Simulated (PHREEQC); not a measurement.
PHREEQC input (ion-association model, wateq4f.dat):

```
SOLUTION 1
  temp 25
  units mol/kgw
  pH 7 charge
  S(6) 0.1945
  Fe(2) 0.079
  As(5) 0.0039
  Na 0.22
END
```

Output (species under 1e-10 mol/kgw left out):

```
Initial solution 1.

-----------------------------Solution composition------------------------------

	Elements           Molality       Moles

	As(5)             3.900e-03   3.900e-03
	Fe(2)             7.900e-02   7.900e-02
	Na                2.200e-01   2.200e-01
	S(6)              1.945e-01   1.945e-01

----------------------------Description of solution----------------------------

                                       pH  =   2.589      Charge balance
                                       pe  =   4.000
                        Activity of water  =   0.993
                 Ionic strength (mol/kgw)  =   4.291e-01
                       Mass of water (kg)  =   1.000e+00
                 Total alkalinity (eq/kg)  =  -1.490e-02
                       Temperature (°C)  =  25.00
                  Electrical balance (eq)  =  -1.376e-13
 Percent error, 100*(Cat-|An|)/(Cat+|An|)  =  -0.00
                               Iterations  =   9
                                  Total H  = 1.110351e+02
                                  Total O  = 5.629982e+01

----------------------------Distribution of species----------------------------

                                               Log       Log       Log    mole V
   Species          Molality    Activity  Molality  Activity     Gamma  cm³/mol

   H+              3.347e-03   2.575e-03    -2.475    -2.589    -0.114      0.00
   H2O             5.551e+01   9.926e-01     1.744    -0.003     0.000     18.07
As(5)         3.900e-03
   H2AsO4-         2.910e-03   2.126e-03    -2.536    -2.672    -0.136     (0)
   H3AsO4          9.899e-04   1.093e-03    -3.004    -2.961     0.043     (0)
   HAsO4-2         2.003e-07   5.712e-08    -6.698    -7.243    -0.545     (0)
Fe(2)         7.900e-02
   FeSO4           4.052e-02   4.473e-02    -1.392    -1.349     0.043     (0)
   Fe+2            3.744e-02   9.773e-03    -1.427    -2.010    -0.583     (0)
   FeHSO4+         1.036e-03   7.573e-04    -2.985    -3.121    -0.136     (0)
   FeOH+           1.725e-09   1.191e-09    -8.763    -8.924    -0.161     (0)
Na            2.200e-01
   Na+             1.945e-01   1.385e-01    -0.711    -0.858    -0.147     (0)
   NaSO4-          2.551e-02   1.787e-02    -1.593    -1.748    -0.155     (0)
S(6)          1.945e-01
   SO4-2           1.179e-01   2.574e-02    -0.928    -1.589    -0.661     (0)
   FeSO4           4.052e-02   4.473e-02    -1.392    -1.349     0.043     (0)
   NaSO4-          2.551e-02   1.787e-02    -1.593    -1.748    -0.155     (0)
   HSO4-           9.527e-03   6.445e-03    -2.021    -2.191    -0.170     (0)
   FeHSO4+         1.036e-03   7.573e-04    -2.985    -3.121    -0.136     (0)

------------------------------Saturation indices-------------------------------

  Phase               SI** log IAP   log K(298 K,   1 atm)

  As2O5(cr)       -14.14     -5.91    8.23  As2O5
  H2(g)           -13.18    -16.33   -3.15  H2
  H2O(g)           -1.51     -0.00    1.51  H2O
  Melanterite      -1.41     -3.62   -2.21  FeSO4:7H2O
  Mirabilite       -2.22     -3.34   -1.11  Na2SO4:10H2O
  O2(g)           -56.84    -59.73   -2.89  O2
  Thenardite       -3.13     -3.31   -0.18  Na2SO4

**For a gas, SI = log10(fugacity). Fugacity = pressure * phi / 1 atm.
  For ideal gases, phi = 1.
```

This is a speciation only: nothing precipitates in the calculation. Rows of some solids may be left out of the saturation table. The pe isn't typed and stays at its default of 4, so the indices of metals, sulfur and redox gases mean little.
